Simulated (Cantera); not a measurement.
Input (Python, Cantera) and output of one run.

```python
import numpy as np
import cantera as ct

gas_names = """
    O2 S2
""".split()
cond_names = """
    Fe(d) FeO(L) FeS(L) Fe2O3(s) Fe3O4(s)
""".split()


# ... load() reads the species with a 1 bar reference pressure and builds the phases ...
species = {s.name: s for s in load("nasa_gas.yaml", gas_names) + load("nasa_condensed.yaml", cond_names)}
T = 1750
g = {n: (s.thermo.h(T) - T * s.thermo.s(T)) / (ct.gas_constant * T * np.log(10)) for n, s in species.items()}
valid = cond_names  # the entries whose range holds T


def stable(la, lb):
    # potentials (over RT ln 10) of the two non-metals from log10 p(O2) and log10 p(S2) in bar
    mu = {}
    mu["O"] = (g["O2"] + la) / 2
    mu["S"] = (g["S2"] + lb) / 2
    cost = {}
    for n in valid:
        c = species[n].composition
        cost[n] = (g[n] - sum(c.get(e, 0) * m for e, m in mu.items())) / c["Fe"]
    return min(cost, key=cost.get)


results = []
for lb in [0, -0.6, -1.2, -1.8, -2.5, -3.1, -3.7, -4.3, -4.9, -5.5, -6.2, -6.8, -7.4, -8]:
    row = [stable(la, lb) for la in [-15, -14.2, -13.5, -12.8, -12, -11.2, -10.5, -9.8, -9, -8.2, -7.5, -6.8, -6, -5.2, -4.5, -3.8, -3, -2.2, -1.5, -0.8, 0]]
    results.append(row)
    print(f"{lb:6.1f}  " + " ".join(f"{valid.index(n):x}" for n in row))
print("key: " + ", ".join(f"{i:x} {n}" for i, n in enumerate(valid)))
```

It prints:

```
   0.0  2 2 2 2 2 2 2 2 2 2 2 2 1 1 4 4 4 4 4 4 4
  -0.6  2 2 2 2 2 2 2 2 2 2 2 2 1 1 4 4 4 4 4 4 4
  -1.2  2 2 2 2 2 2 2 2 2 2 2 1 1 1 4 4 4 4 4 4 4
  -1.8  2 2 2 2 2 2 2 2 2 2 1 1 1 1 4 4 4 4 4 4 4
  -2.5  2 2 2 2 2 2 2 2 2 1 1 1 1 1 4 4 4 4 4 4 4
  -3.1  2 2 2 2 2 2 2 2 1 1 1 1 1 1 4 4 4 4 4 4 4
  -3.7  0 0 0 0 0 0 0 0 1 1 1 1 1 1 4 4 4 4 4 4 4
  -4.3  0 0 0 0 0 0 0 0 1 1 1 1 1 1 4 4 4 4 4 4 4
  -4.9  0 0 0 0 0 0 0 0 1 1 1 1 1 1 4 4 4 4 4 4 4
  -5.5  0 0 0 0 0 0 0 0 1 1 1 1 1 1 4 4 4 4 4 4 4
  -6.2  0 0 0 0 0 0 0 0 1 1 1 1 1 1 4 4 4 4 4 4 4
  -6.8  0 0 0 0 0 0 0 0 1 1 1 1 1 1 4 4 4 4 4 4 4
  -7.4  0 0 0 0 0 0 0 0 1 1 1 1 1 1 4 4 4 4 4 4 4
  -8.0  0 0 0 0 0 0 0 0 1 1 1 1 1 1 4 4 4 4 4 4 4
key: 0 Fe(d), 1 FeO(L), 2 FeS(L), 3 Fe2O3(s), 4 Fe3O4(s)
```

Source: NASA polynomial tables (part measured, part estimated), evaluated in Cantera. FeO, FeS: taken at fixed stoichiometry. Part of the grid cannot be reached: there another gas would pass 10 bar, or a non-metal would condense.
